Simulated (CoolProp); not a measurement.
The fluid at 411.54 K and 0.323 MPa flows at 10 m/s in a round tube of 20 mm bore and 0.25 µm roughness, fully developed (64/Re and Nu = 3.66 if laminar; Colebrook and Gnielinski if turbulent). The same conditions are run with several fluids, on thermodynamics alone (safety and materials aside).

Model: reference Helmholtz-energy equation of state of each fluid (isobutane: Bücker 2006; R124: de Vries 1995; R507A: Lemmon 2003; dry air: Lemmon 2000; CHF3 (R23): Penoncello 2003), in CoolProp. Blends and air are pseudo-pure fits.

```tsv
fluid	Reynolds number	Darcy friction factor	pressure drop (Pa/m)	heat-transfer coefficient (W/(m² K))	mass flow (kg/h)
isobutane	111000	0.0177	250	…	…
R124	149000	0.0167	552	…	150
R507A	114000	0.0176	417	238	107
dry air	23200	0.0250	171	…	30.9
CHF3 (R23)	66600	0.0197	327	151	75.3
```

What belongs in the gaps?


- isobutane, heat-transfer coefficient (W/(m² K)): 308
- isobutane, mass flow (kg/h): 64.0
- R124, heat-transfer coefficient (W/(m² K)): 280
- dry air, heat-transfer coefficient (W/(m² K)): 97.8

Transport values come from each fluid's own correlations; those of R124 are estimates that may be off by 10 % or more.
